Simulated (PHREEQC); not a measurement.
Dissolve 0.25 mol/kgw TMAH, 0.0019 mol/kgw K2SiO3 and 0.0066 mol/kgw (CH3)4NCl at 20 °C. Closed to the air; pH follows from the charge balance.

All values are PHREEQC results (ion-association model, phreeqc.dat), not measurements.

Each row changes one thing in this solution. Precipitation was switched off in this run.

| case | pH | ionic strength (mol/kgw) | H2SiO4-2 (mol/kgw) | H3SiO4- (mol/kgw) | H4SiO4 (mol/kgw) | SI of Quartz (SiO2) |
|---|---|---|---|---|---|---|
| as made | 13.40 | 0.262 | 0.00143 | 0.000473 | 9.98e-8 | -2.91 |
| 0.0048 mol/kgw KH2PO4 added | 13.38 | 0.281 | 0.00142 | 0.000484 | 1.06e-7 | -2.88 |
| K2SiO3 from 0.0019 to 0.0038 mol/kgw | 13.40 | 0.267 | 0.00286 | 0.000943 | 1.98e-7 | -2.61 |
| (CH3)4NCl from 0.0066 to 0.00066 mol/kgw | 13.40 | 0.256 | 0.00143 | 0.000474 | ? | -2.91 |
| TMAH left out | 11.40 | 0.0104 | 3.01e-5 | ? | 5.25e-5 | -0.22 |
| (CH3)4NCl from 0.0066 to 0.066 mol/kgw | 13.39 | 0.321 | 0.00144 | 0.000465 | 9.68e-8 | -2.92 |
| temperature from 20 to 60 °C | 12.24 | 0.262 | 0.00126 | ? | 5.94e-7 | -2.67 |
| temperature from 20 to 35 °C | 12.91 | 0.262 | 0.00137 | 0.000531 | 2.06e-7 | ? |

Task: Some entries are withheld; supply them.

Result: 
- (CH3)4NCl from 0.0066 to 0.00066 mol/kgw, H4SiO4 (mol/kgw): 1.00e-7
- TMAH left out, H3SiO4- (mol/kgw): 0.00182
- temperature from 20 to 60 °C, H3SiO4- (mol/kgw): 0.000638
- temperature from 20 to 35 °C, SI of Quartz (SiO2): -2.81

(CH3)4N+ isn't in the database: it is added as a free cation with an ion size of 4 Å. At this temperature some constants are extrapolated from 25 °C, and those without enthalpy data are left unchanged.
